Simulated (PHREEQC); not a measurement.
Make-up at 25 °C: 0.49 mmol/kgw NaAsO2, 2.9 mmol/kgw Na3PO4 and 0.19 mmol/kgw NaOH. It is in equilibrium with CO2 at log p = 0 (atm). Otherwise closed; pH follows from the charge balance.

All values are PHREEQC results (ion-association model, wateq4f.dat), not measurements.

| quantity | before | after |
|---|---|---|
| pH | 5.58 | 5.69 |
| ionic strength (mol/kgw) | 0.00944 | 0.0114 |
| CO2 (mol/kgw) | 0.0340 | 0.0340 |
| HCO3- (mol/kgw) | 0.00636 | 0.00828 |
| NaHCO3 (mol/kgw) | 2.74e-5 | 4.24e-5 |
| CO3-2 (mol/kgw) | 1.53e-7 | 2.62e-7 |
| SI of Nahcolite (NaHCO3) | -3.76 | -3.57 |
| SI of Arsenolite (As2O3) | -5.24 | -3.84 |

Which change was made?
(A) diluted 10-fold with water
(B) Na3PO4 replaced by NaHS at the same molality
(C) NaAsO2 from 0.00049 to 0.00245 mol/kgw
(D) NaOH from 0.00019 to 3.8e-05 mol/kgw
(E) diluted 2-fold with water

C, NaAsO2 from 0.00049 to 0.00245 mol/kgw

No solid was allowed to form. H3PO4, which wateq4f.dat lacks, is added to it with the constant of phreeqc.dat.
